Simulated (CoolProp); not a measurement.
The fluid at 293.15 K and 9.17 MPa (liquid) is heated at constant pressure to 364.4 K. The same conditions are run with several fluids, on thermodynamics alone (safety and materials aside).

Model: reference Helmholtz-energy equation of state of each fluid (n-perfluorohexane: Gao 2022; tetradecamethylhexasiloxane (MD4M): Thol 2019; R1234yf: Lemmon 2022; R410A: Lemmon 2003; CHF3 (R23): Penoncello 2003), in CoolProp. Blends and air are pseudo-pure fits.

Task: Rank n-perfluorohexane, tetradecamethylhexasiloxane (MD4M), R1234yf, R410A, CHF3 (R23) by heat (kJ/kg), highest first.

Result: CHF3 (R23) (155), R410A (131), tetradecamethylhexasiloxane (MD4M) (126), R1234yf (100), n-perfluorohexane (76.6)

```json
[
 {"fluid": "n-perfluorohexane", "final phase": "liquid", "final density (kg/m³)": "1540"},
 {"fluid": "tetradecamethylhexasiloxane (MD4M)", "final phase": "liquid", "final density (kg/m³)": "839"},
 {"fluid": "R1234yf", "final phase": "liquid", "final density (kg/m³)": "915"},
 {"fluid": "R410A", "final phase": "supercritical", "final density (kg/m³)": "711"},
 {"fluid": "CHF3 (R23)", "final phase": "supercritical", "final density (kg/m³)": "330"}
]
```
